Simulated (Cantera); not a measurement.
Input (Python, Cantera) and output of one run.

```python
import numpy as np
import cantera as ct

gas_names = """
    Br Br2 H HBr H2 Si SiBr SiBr2 SiBr3 SiBr4 SiH SiHBr3 SiH2 SiH2Br2 SiH3 SiH3Br SiH4 Si2 Si3
""".split()
cond_names = """
    Br2(cr) Br2(L) Si(cr) Si(L)
""".split()


# ... load() reads the species with a 1 bar reference pressure and builds the phases ...
atoms = {
    'Si': {'Si': 1},
    'HBr': {'H': 1, 'Br': 1},
    'H2': {'H': 2},
}
top_T = {}  # K; cautious upper limits of use, not melting points


# ... equilibrate(T, P, feed) seeds the gas with the atoms and calls Mixture.equilibrate('TP', solver="vcs", rtol=1e-11, max_steps=5000) ...
results = []
feed = {'Si': 1, 'HBr': 2.4, 'H2': 0.55}  # mol
P = 133.322  # Pa
for T in [1150, 1200, 1250, 1300, 1350, 1400, 1450, 1500, 1550, 1600]:
    mix = equilibrate(T, P, feed)
    results.append((T, P, feed, dict(zip(mix.species_names, mix.species_moles))))

top = {s: max(r[3][s] / sum(r[3][g] for g in gas_names) for r in results) for s in gas_names}
cols = sorted((s for s in top if top[s] > 0.001), key=lambda s: -top[s])[:7]
seen = [c for c in cond_names if any(r[3].get(c, 0) > 1e-12 for r in results)]
print("log10 of partial pressures in bar; condensed amounts in mol")
print(f"{'T/K':>10s}" + "".join(f"{s[:9]:>10s}" for s in cols + seen))
for T, P, feed, n in results:
    ng = sum(n[g] for g in gas_names)
    print(f"{T:10.4g}" + "".join(f"{np.log10(max(n[s] / ng * P / 1e5, 1e-99)):10.3f}" for s in cols)
          + "".join(f"{n.get(c, 0):10.4g}" for c in seen))
```

Result:

```
log10 of partial pressures in bar; condensed amounts in mol
       T/K        H2     SiBr2       HBr     SiBr4        Br     SiBr3    SiHBr3    Si(cr)
      1150    -3.149    -3.715    -3.521    -3.959    -6.323    -4.814    -5.504    0.3484
      1200    -3.177    -3.576    -3.485    -4.242    -5.984    -4.826    -5.721    0.2847
      1250    -3.194    -3.500    -3.473    -4.605    -5.697    -4.914    -5.993    0.2342
      1300    -3.200    -3.464    -3.474    -5.006    -5.449    -5.045    -6.289    0.2038
      1350    -3.202    -3.446    -3.481    -5.409    -5.227    -5.190    -6.584     0.187
      1400    -3.202    -3.438    -3.490    -5.797    -5.024    -5.335    -6.868    0.1775
      1450    -3.201    -3.434    -3.500    -6.165    -4.837    -5.476    -7.137    0.1725
      1500    -3.200    -3.433    -3.511    -6.514    -4.663    -5.612    -7.392    0.1711
      1550    -3.200    -3.436    -3.522    -6.845    -4.501    -5.743    -7.634    0.1732
      1600    -3.200    -3.442    -3.535    -7.161    -4.351    -5.870    -7.866    0.1788
```

Cantera equilibrium calculation (NASA polynomials, part measured and part estimated; ideal gas, pure solids and liquids). The tables' values for SiBr3, SiBr are old estimates; treat these amounts as uncertain.
